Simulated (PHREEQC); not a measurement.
PHREEQC input (ion-association model, wateq4f.dat):

```
SOLUTION 1
  temp 20
  units mmol/kgw
  pH 7 charge
  N(5) 44
  Cu(2) 22
  Cl 28.45
  Fe(3) 9.3
END
```

Output:

```
Initial solution 1.

-----------------------------Solution composition------------------------------

	Elements           Molality       Moles

	Cl                2.845e-02   2.845e-02
	Cu(2)             2.200e-02   2.200e-02
	Fe(3)             9.300e-03   9.300e-03
	N(5)              4.400e-02   4.400e-02

----------------------------Description of solution----------------------------

                                       pH  =   2.365      Charge balance
                                       pe  =   4.000
                        Activity of water  =   0.998
                 Ionic strength (mol/kgw)  =   1.144e-01
                       Mass of water (kg)  =   1.000e+00
                 Total alkalinity (eq/kg)  =  -1.915e-02
                       Temperature (°C)  =  20.00
                  Electrical balance (eq)  =   2.387e-14
 Percent error, 100*(Cat-|An|)/(Cat+|An|)  =   0.00
                               Iterations  =  11
                                  Total H  = 1.110224e+02
                                  Total O  = 5.564292e+01

----------------------------Distribution of species----------------------------

                                               Log       Log       Log    mole V
   Species          Molality    Activity  Molality  Activity     Gamma  cm³/mol

   H+              5.252e-03   4.312e-03    -2.280    -2.365    -0.086      0.00
   OH-             2.087e-12   1.572e-12   -11.680   -11.804    -0.123     (0)
   H2O             5.551e+01   9.982e-01     1.744    -0.001     0.000     18.05
Cl            2.845e-02
   Cl-             2.694e-02   2.037e-02    -1.570    -1.691    -0.122     (0)
   FeCl+2          9.354e-04   3.394e-04    -3.029    -3.469    -0.440     (0)
   CuCl+           4.692e-04   3.572e-04    -3.329    -3.447    -0.119     (0)
   FeCl2+          4.679e-05   3.628e-05    -4.330    -4.440    -0.110     (0)
   CuCl2           3.602e-06   3.698e-06    -5.444    -5.432     0.011     (0)
   FeCl3           7.198e-08   7.390e-08    -7.143    -7.131     0.011     (0)
   CuCl3-          3.208e-10   2.442e-10    -9.494    -9.612    -0.119     (0)
   CuCl4-2         6.106e-14   2.216e-14   -13.214   -13.654    -0.440     (0)
Cu(2)         2.200e-02
   Cu+2            2.153e-02   8.357e-03    -1.667    -2.078    -0.411     (0)
   CuCl+           4.692e-04   3.572e-04    -3.329    -3.447    -0.119     (0)
   CuCl2           3.602e-06   3.698e-06    -5.444    -5.432     0.011     (0)
   CuOH+           2.541e-08   1.935e-08    -7.595    -7.713    -0.119     (0)
   CuCl3-          3.208e-10   2.442e-10    -9.494    -9.612    -0.119     (0)
   Cu2(OH)2+2      2.734e-10   9.884e-11    -9.563   -10.005    -0.442     (0)
   Cu(OH)2         9.113e-12   9.356e-12   -11.040   -11.029     0.011     (0)
   CuCl4-2         6.106e-14   2.216e-14   -13.214   -13.654    -0.440     (0)
   Cu(OH)3-        1.683e-22   1.305e-22   -21.774   -21.884    -0.110     (0)
   Cu(OH)4-2       1.667e-32   6.027e-33   -31.778   -32.220    -0.442     (0)
Fe(3)         9.300e-03
   Fe+3            3.824e-03   6.484e-04    -2.417    -3.188    -0.771     (0)
   FeOH+2          1.979e-03   7.183e-04    -2.703    -3.144    -0.440     (0)
   Fe2(OH)2+4      1.003e-03   1.714e-05    -2.999    -4.766    -1.767     (0)
   FeCl+2          9.354e-04   3.394e-04    -3.029    -3.469    -0.440     (0)
   Fe3(OH)4+5      1.501e-04   2.599e-07    -3.824    -6.585    -2.762     (0)
   Fe(OH)2+        5.809e-05   4.540e-05    -4.236    -4.343    -0.107     (0)
   FeCl2+          4.679e-05   3.628e-05    -4.330    -4.440    -0.110     (0)
   FeCl3           7.198e-08   7.390e-08    -7.143    -7.131     0.011     (0)
   Fe(OH)3         1.057e-09   1.085e-09    -8.976    -8.965     0.011     (0)
   Fe(OH)4-        2.388e-16   1.867e-16   -15.622   -15.729    -0.107     (0)
H(0)          2.698e-16
   H2              1.349e-16   1.385e-16   -15.870   -15.859     0.011     (0)
N(5)          4.400e-02
   NO3-            4.400e-02   3.274e-02    -1.357    -1.485    -0.128     (0)
O(0)          0.000e+00
   O2              0.000e+00   0.000e+00   -62.317   -62.305     0.011     (0)

------------------------------Saturation indices-------------------------------

  Phase               SI** log IAP   log K(293 K,   1 atm)

  Atacamite        -6.33      1.25    7.57  Cu2(OH)3Cl
  Cu(OH)2          -6.18      2.65    8.83  Cu(OH)2
  Cu2(OH)3NO3      -8.00      1.45    9.46  Cu2(OH)3NO3
  Fe(OH)2.7Cl.3     5.73      2.69   -3.04  Fe(OH)2.7Cl0.3
  Fe(OH)3(a)       -0.99      3.91    4.89  Fe(OH)3
  Goethite          4.73      3.91   -0.82  FeOOH
  H2(g)           -12.73    -15.86   -3.13  H2
  H2O(g)           -1.64     -0.00    1.64  H2O
  Hematite         11.44      7.81   -3.62  Fe2O3
  Maghemite         1.43      7.81    6.39  Fe2O3
  Melanothallite   -9.34     -5.46    3.88  CuCl2
  O2(g)           -59.45    -62.31   -2.85  O2
  Tenorite         -5.16      2.65    7.81  CuO

**For a gas, SI = log10(fugacity). Fugacity = pressure * phi / 1 atm.
  For ideal gases, phi = 1.
```

Precipitation was switched off in this run. Examples of supersaturated solids here: Hematite (slow to form), Goethite (slow to form). Others may be too. Rows of some solids may be left out of the saturation table. The pe isn't typed and stays at its default of 4, so the indices of metals, sulfur and redox gases mean little.
